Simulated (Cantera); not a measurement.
What does this Cantera script print?

```python
import numpy as np
import cantera as ct

gas_names = """
    C CH CH2 CH3 CH2OH CH3O CH4 CH3OH CN CO CO2 COOH C2 C2H CHCO,ketyl C2H2,acetylene C2H2,vinylidene
    CH2CO,ketene C2H3,vinyl CH3CN CH3CO,acetyl C2H4 C2H4O,ethylen CH3CHO,ethanal CH3COOH (HCOOH)2 C2H5
    C2H6 CH3OCH3 C2H5OH CCN CNC C2N2 C2O C3 C3H3,propargyl C3H4,allene C3H4,propyne C3H4,cyclo-
    C3H5,allyl C3H6,propylene C3H6,cyclo- C3H6O C3H7,n-propyl C3H7,i-propyl C3H8 C3H8O,1propanol
    C3H8O,2propanol C3O2 C4 C4H2 C4H4,1,3-cyclo- C4H6,butadiene C4H6,2-butyne C4H6,cyclo- C4H8,1-butene
    C4H8,cis2-buten C4H8,tr2-butene C4H8,isobutene C4H8,cyclo- (CH3COOH)2 C4H9,n-butyl C4H9,i-butyl
    C4H9,s-butyl C4H9,t-butyl C4H10,isobutane C4H10,n-butane C4N2 C5 C5H6,1,3cyclo- C5H8,cyclo-
    C5H10,1-pentene C5H10,cyclo- C5H11,pentyl C5H11,t-pentyl C5H12,n-pentane C5H12,i-pentane
    CH3C(CH3)2CH3 C6H2 C6H5,phenyl C6H5O,phenoxy C6H6 C6H5OH,phenol C6H10,cyclo- C6H12,1-hexene
    C6H12,cyclo- C6H13,n-hexyl C7H7,benzyl C7H8 C7H8O,cresol C7H14,1-heptene C7H15,n-heptyl
    C7H16,n-heptane C8H8,styrene C8H10,ethylbenz C8H16,1-octene C8H17,n-octyl C8H18,isooctane
    C8H18,n-octane C9H19,n-nonyl C10H8,naphthale C10H21,n-decyl C12H9,o-bipheny C12H10,bipheny H HCN HCO
    HCCN HNC HNCO HNO HNO2 HNO3 HO2 H2 HCHO,formaldehy HCOOH H2O H2O2 N NCO NH NH2 NH3 NH2OH NO NO2 NO3
    N2 N2H2 N2H4 N2O O OH O2 O3 Ti TiO TiO2
""".split()
cond_names = """
    C(gr) C6H6(L) C7H8(L) C8H18(L),n-octa H2O(s) H2O(L) Ti(a) Ti(b) Ti(L) TiC(s) TiC(L) TiN(s) TiN(L)
    TiO(a) TiO(b) TiO(L) TiO2(ru) TiO2(L) Ti2O3(a) Ti2O3(b) Ti2O3(L) Ti3O5(a) Ti3O5(b) Ti3O5(L) Ti4O7(s)
    Ti4O7(L)
""".split()


def load(file, names, dense=False):
    # The tables refer to 1 bar. Condensed volumes are neglected.
    table = {s.name: s for s in ct.Species.list_from_file(file)}
    out = []
    for n in names:
        d = dict(table[n].input_data)
        d["thermo"] = dict(d["thermo"], **{"reference-pressure": 1e5})
        if dense:
            d["equation-of-state"] = {"model": "constant-volume", "density": "1e6 g/cm^3"}
        out.append(ct.Species.from_dict(d))
    return out


gas = ct.Solution(thermo="ideal-gas", species=load("nasa_gas.yaml", gas_names))
cond = {s.name: ct.Solution(thermo="fixed-stoichiometry", species=[s], name=s.name)
        for s in load("nasa_condensed.yaml", cond_names, dense=True)}
atoms = {
    'Ti(NMe2)4': {'Ti': 1, 'C': 8, 'H': 24, 'N': 4},
    'H2O': {'H': 2, 'O': 1},
    'H2': {'H': 2},
}
top_T = {'C(gr)': 4500}  # K; cautious upper limits of use, not melting points


def equilibrate(T, P, feed):
    n = {}
    for name, mol in feed.items():
        for a, k in atoms[name].items():
            n[a] = n.get(a, 0.0) + k * mol
    gas.TPX = T, P, n
    mass = sum(n.values()) * gas.mean_molecular_weight
    gas.equilibrate("TP")
    valid = [c for c in cond.values() if c.min_temp <= T <= top_T.get(c.name, c.max_temp)]
    mix = ct.Mixture([(gas, mass / gas.mean_molecular_weight)] + [(c, 0.0) for c in valid])
    mix.T, mix.P = T, P
    mix.equilibrate("TP", solver="vcs", rtol=1e-11, max_steps=5000)
    return mix


results = []
feed = {'Ti(NMe2)4': 1, 'H2O': 4.6, 'H2': 2.8}  # mol
T = 1273.15  # K
for P in [10, 37, 140, 520, 1900, 7200, 27000, 100000]:
    mix = equilibrate(T, P, feed)
    results.append((T, P, feed, dict(zip(mix.species_names, mix.species_moles))))

top = {s: max(r[3][s] / sum(r[3][g] for g in gas_names) for r in results) for s in gas_names}
cols = sorted((s for s in top if top[s] > 0.001), key=lambda s: -top[s])[:9]
seen = [c for c in cond_names if any(r[3].get(c, 0) > 1e-12 for r in results)]
print("log10 of partial pressures in bar; condensed amounts in mol")
print(f"{'P/Pa':>10s}" + "".join(f"{s[:9]:>10s}" for s in cols + seen))
for T, P, feed, n in results:
    ng = sum(n[g] for g in gas_names)
    print(f"{P:10.4g}" + "".join(f"{np.log10(max(n[s] / ng * P / 1e5, 1e-99)):10.3f}" for s in cols)
          + "".join(f"{n.get(c, 0):10.4g}" for c in seen))
```

Result:

```
log10 of partial pressures in bar; condensed amounts in mol
      P/Pa        H2        CO        N2       CH4       H2O     C(gr)    TiC(s)    TiN(s)  Ti3O5(b)  Ti4O7(s)
        10    -4.127    -4.752    -5.114   -10.282   -10.805     2.399         1         0         0         0
        37    -3.559    -4.184    -4.546    -9.146    -9.668     2.399         1         0         0         0
       140    -2.981    -3.606    -3.968    -7.990    -8.512     2.399         1         0         0         0
       520    -2.403    -3.028    -3.515    -6.833    -7.356     3.399         0         1         0         0
      1900    -1.840    -2.465    -2.952    -5.708    -6.230     3.397         0         1         0         0
      7200    -1.262    -1.887    -2.373    -4.551    -5.074     3.393         0         1         0         0
   2.7e+04    -0.668    -1.488    -1.653    -3.364    -4.081     5.035         0         0    0.3333         0
     1e+05    -0.101    -0.932    -1.081    -2.229    -2.958     5.036         0         0         0      0.25
```

Equilibrium computed with Cantera from the NASA thermochemical tables; the gas is ideal and each condensed phase is pure. The feed counts by its element totals alone. TiN, TiC: taken at fixed stoichiometry. Condensed phases not in the tables: Magnéli phases beyond Ti4O7, solid solutions among these carbides, nitrides and lower oxides.
